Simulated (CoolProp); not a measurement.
A single-stage vapour-compression cycle with the fluid: evaporating at 291.15 K (dew point), condensing at 314.15 K (bubble point), superheat 2 K, subcooling 5 K, compressor efficiency 0.7, no pressure losses. The same conditions are run with several fluids, on thermodynamics alone (safety and materials aside).

Values from CoolProp's reference Helmholtz-energy equation of state of each fluid (R22: Kamei 1995; R114: Platzer 1990; acetone: Lemmon 2006; n-hexane: Thol 2019; n-perfluoropentane: Gao 2022; R1234ze(E): Thol 2016). The equations of Platzer and Polt are older, rougher fits.

Rank R22, R114, acetone, n-hexane, n-perfluoropentane, R1234ze(E) by cooling COP, highest first.

acetone (8.53), n-hexane (8.46), R114 (8.26), R1234ze(E) (8.11), n-perfluoropentane (8.04), R22 (7.96)

| fluid | pressure ratio | discharge temperature (K) | refrigerating effect (kJ/kg) | volumetric capacity (kJ/m³) |
|---|---|---|---|---|
| R22 | 1.83 | 332.7 | 168 | 6050 |
| R114 | 2.05 | 316.0 | 114 | 1440 |
| acetone | 2.61 | 338.4 | 505 | 277 |
| n-hexane | 2.63 | 317.3 | 333 | 176 |
| n-perfluoropentane | 2.32 | 314.2 | 76.6 | 619 |
| R1234ze(E) | 1.96 | 320.0 | 149 | 3130 |

The compression ends wet for: n-perfluoropentane.
